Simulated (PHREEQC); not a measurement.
PHREEQC input (ion-association model, phreeqc.dat):

```
SOLUTION_MASTER_SPECIES
  Tma  Tma+  0  Tma  74.145  # tetramethylammonium, taken as a free cation
SOLUTION_SPECIES
  Tma+ = Tma+
    -log_k 0
    -gamma 4.0 0
SOLUTION 1
  temp 80
  units mmol/kgw
  pH 7 charge
  F 23.057
  Tma 0.057
  Cl 0.034
  C(4) 1 CO2(g) -2
END
```

Output:

```
Initial solution 1.

-----------------------------Solution composition------------------------------

	Elements           Molality       Moles

	C(4)              1.262e-04   1.262e-04  Equilibrium with CO2(g)
	Cl                3.400e-05   3.400e-05
	F                 2.306e-02   2.306e-02
	Tma               5.700e-05   5.700e-05

----------------------------Description of solution----------------------------

                                       pH  =   2.651      Charge balance
                                       pe  =   4.000
    Specific Conductance (µS/cm,  80°C)  = 2289
                        Density (g/cm³)  =   0.97197
                               Volume (L)  =   1.02932
                        Activity of water  =   1.000
                 Ionic strength (mol/kgw)  =   2.421e-03
                       Mass of water (kg)  =   1.000e+00
                 Total alkalinity (eq/kg)  =  -2.303e-02
                       Total CO2 (mol/kg)  =   1.262e-04
                       Temperature (°C)  =  80.00
                  Electrical balance (eq)  =  -2.401e-16
 Percent error, 100*(Cat-|An|)/(Cat+|An|)  =  -0.00
                               Iterations  =   9
                                  Total H  = 1.110355e+02
                                  Total O  = 5.550647e+01

----------------------------Distribution of species----------------------------

                                               Log       Log       Log    mole V
   Species          Molality    Activity  Molality  Activity     Gamma  cm³/mol

   H+              2.364e-03   2.235e-03    -2.626    -2.651    -0.024      0.00
   OH-             1.226e-10   1.153e-10    -9.912    -9.938    -0.027     -4.63
   H2O             5.551e+01   9.996e-01     1.744    -0.000     0.000     18.54
C(4)          1.262e-04
   CO2             1.262e-04   1.263e-04    -3.899    -3.899     0.000     37.40
   HCO3-           2.751e-08   2.592e-08    -7.561    -7.586    -0.026     25.54
   (CO2)2          1.106e-09   1.106e-09    -8.956    -8.956     0.000     74.80
   CO3-2           1.101e-15   8.685e-16   -14.958   -15.061    -0.103     -9.09
Cl            3.400e-05
   Cl-             3.400e-05   3.199e-05    -4.469    -4.495    -0.026     17.38
F             2.306e-02
   HF              2.048e-02   2.049e-02    -1.689    -1.688     0.000     13.90
   F-              2.195e-03   2.065e-03    -2.659    -2.685    -0.027     -2.66
   HF2-            1.926e-04   1.813e-04    -3.715    -3.742    -0.026     22.29
H(0)          4.452e-17
   H2              2.226e-17   2.227e-17   -16.652   -16.652     0.000     28.57
O(0)          0.000e+00
   O2              0.000e+00   0.000e+00   -44.091   -44.090     0.000     33.17
Tma           5.700e-05
   Tma+            5.700e-05   5.364e-05    -4.244    -4.270    -0.026     (0)

------------------------------Saturation indices-------------------------------

  Phase               SI** log IAP   log K(353 K,   1 atm)

  CO2(g)           -2.00     -3.90   -1.90  CO2	 Pressure   0.0 atm, phi 1.000
  H2(g)           -13.52    -16.65   -3.13  H2
  H2O(g)           -0.33     -0.00    0.33  H2O
  O2(g)           -40.99    -44.09   -3.11  O2

**For a gas, SI = log10(fugacity). Fugacity = pressure * phi / 1 atm.
  For ideal gases, phi = 1.
```

Precipitation was switched off in this run. Species that the database lacks are ignored. (CH3)4N+ isn't in the database: it is added as a free cation with an ion size of 4 Å. At this temperature some constants are extrapolated from 25 °C, and those without enthalpy data are left unchanged. Rows of some solids may be left out of the saturation table. The pe isn't typed and stays at its default of 4, so the indices of metals, sulfur and redox gases mean little. The printed conductance leaves out ions that have no diffusion coefficient in the database. Solids whose constants lack an enthalpy keep their 25 °C log K in the table.
